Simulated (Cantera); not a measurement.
An isothermal, constant-pressure homogeneous reactor starts with C2H6 : O2 : N2 = 0.0075 : 0.022 : 1 (molar parts), at 1325 K and 100000 Pa.

Computed with Cantera and GRI-Mech 3.0 (53 species, 325 reactions). The temperature is held fixed by assumption; the heat of reaction is taken as removed at once.

One state of this run: x C2H6 = <1e-12; x O2 = 1.37e-12; x CH2 = <1e-12; x C2H4 = <1e-12; x C2H2 = <1e-12; x CO = 0.00424. x: mole fraction; the columns are a selection and need not sum to one.

Q: Which value of t (s) does it belong to?
A) 1.56e-5
B) 0.000238
C) 50.0
D) 0.00362

A: C, 50.0
